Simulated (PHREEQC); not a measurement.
Part of a PHREEQC output (ion-association model, wateq4f.dat) (species under 1e-09 mol/kgw left out):

```
Initial solution 1.

-----------------------------Solution composition------------------------------

	Elements           Molality       Moles

	As(3)             1.300e-02   1.300e-02
	Na                1.300e-02   1.300e-02
	P                 1.300e-04   1.300e-04
	S(6)              2.000e-01   2.000e-01
	Zn                2.000e-01   2.000e-01

----------------------------Description of solution----------------------------

                                       pH  =   8.062      Charge balance
                                       pe  =   4.000
                        Activity of water  =   0.995
                 Ionic strength (mol/kgw)  =   3.719e-01
                       Mass of water (kg)  =   1.000e+00
                 Total alkalinity (eq/kg)  =   1.287e-02
                       Temperature (°C)  =  25.00
                  Electrical balance (eq)  =   7.342e-10
 Percent error, 100*(Cat-|An|)/(Cat+|An|)  =   0.00
                               Iterations  =   7
                                  Total H  = 1.110615e+02
                                  Total O  = 5.635707e+01

----------------------------Distribution of species----------------------------

                                               Log       Log       Log    mole V
   Species          Molality    Activity  Molality  Activity     Gamma  cm³/mol

   OH-             1.752e-06   1.150e-06    -5.757    -5.939    -0.183     (0)
   H+              1.119e-08   8.665e-09    -7.951    -8.062    -0.111      0.00
   H2O             5.551e+01   9.951e-01     1.744    -0.002     0.000     18.07
As(3)         1.300e-02
   H3AsO3          1.159e-02   1.262e-02    -1.936    -1.899     0.037     (0)
   H2AsO3-         1.412e-03   1.031e-03    -2.850    -2.987    -0.136     (0)
Na            1.300e-02
   Na+             1.212e-02   8.687e-03    -1.916    -2.061    -0.145     (0)
   NaSO4-          8.758e-04   6.208e-04    -3.058    -3.207    -0.149     (0)
   NaHPO4-         7.050e-07   4.998e-07    -6.152    -6.301    -0.149     (0)
P             1.300e-04
   HPO4-2          1.234e-04   2.951e-05    -3.909    -4.530    -0.622     (0)
   H2PO4-          5.809e-06   4.118e-06    -5.236    -5.385    -0.149     (0)
   NaHPO4-         7.050e-07   4.998e-07    -6.152    -6.301    -0.149     (0)
   PO4-3           3.843e-08   1.535e-09    -7.415    -8.814    -1.398     (0)
S(6)          2.000e-01
   ZnSO4           7.284e-02   7.935e-02    -1.138    -1.100     0.037     (0)
   SO4-2           6.174e-02   1.426e-02    -1.209    -1.846    -0.636     (0)
   Zn(SO4)2-2      3.228e-02   9.197e-03    -1.491    -2.036    -0.545     (0)
   NaSO4-          8.758e-04   6.208e-04    -3.058    -3.207    -0.149     (0)
   HSO4-           1.751e-08   1.201e-08    -7.757    -7.920    -0.164     (0)
Zn            2.000e-01
   Zn+2            8.718e-02   2.374e-02    -1.060    -1.625    -0.565     (0)
   ZnSO4           7.284e-02   7.935e-02    -1.138    -1.100     0.037     (0)
   Zn(SO4)2-2      3.228e-02   9.197e-03    -1.491    -2.036    -0.545     (0)
   ZnOH+           4.091e-03   2.989e-03    -2.388    -2.524    -0.136     (0)
   Zn(OH)2         3.618e-03   3.941e-03    -2.442    -2.404     0.037     (0)
   Zn(OH)3-        1.959e-06   1.431e-06    -5.708    -5.844    -0.136     (0)

------------------------------Saturation indices-------------------------------

  Phase               SI** log IAP   log K(298 K,   1 atm)

  Arsenolite       -2.41     -3.79   -1.38  As2O3
  As_native       -25.55    -38.08  -12.53  As
  Bianchite        -1.72     -3.48   -1.76  ZnSO4:6H2O
  Claudetite       -2.45     -3.79   -1.34  As2O3
  Goslarite        -1.53     -3.49   -1.96  ZnSO4:7H2O
  H2(g)           -24.12    -27.27   -3.15  H2
  H2O(g)           -1.51     -0.00    1.51  H2O
  Mirabilite       -4.88     -5.99   -1.11  Na2SO4:10H2O
  O2(g)           -34.94    -37.84   -2.89  O2
  Thenardite       -5.79     -5.97   -0.18  Na2SO4
  Zincite(c)        3.36     14.50   11.14  ZnO
  Zincosite        -6.48     -3.47    3.01  ZnSO4
  Zn(OH)2-a         2.05     14.50   12.45  Zn(OH)2
  Zn(OH)2-b         2.75     14.50   11.75  Zn(OH)2
  Zn(OH)2-c         2.30     14.50   12.20  Zn(OH)2
  Zn(OH)2-e         3.00     14.50   11.50  Zn(OH)2
  Zn(OH)2-g         2.79     14.50   11.71  Zn(OH)2
  Zn2(OH)2SO4       3.53     11.03    7.50  Zn2(OH)2SO4
  Zn3(PO4)2:4w      9.53    -22.51  -32.04  Zn3(PO4)2:4H2O
  Zn3O(SO4)2      -11.46      7.56   19.02  ZnO:2ZnSO4
  Zn4(OH)6SO4      11.62     40.02   28.40  Zn4(OH)6SO4
  ZnMetal         -35.38     -9.62   25.76  Zn
  ZnO(a)            3.19     14.50   11.31  ZnO
  ZnSO4:H2O        -2.90     -3.47   -0.57  ZnSO4:H2O

**For a gas, SI = log10(fugacity). Fugacity = pressure * phi / 1 atm.
  For ideal gases, phi = 1.
```

Task: What share of the P does its main species hold, and what mean charge does dissolved P carry?

Result: HPO4-2 holds 95 % of the P; over all its species the charge per P is -1.95.

Precipitation was switched off in this run. The solution is supersaturated, for example in Zn(OH)2-e, Zn4(OH)6SO4, so a real one may precipitate; this is no full list. H3PO4, which wateq4f.dat lacks, is added to it with the constant of phreeqc.dat. The database has no phosphate complexes of Zn. Rows of some solids may be left out of the saturation table. The pe isn't typed and stays at its default of 4, so the indices of metals, sulfur and redox gases mean little.
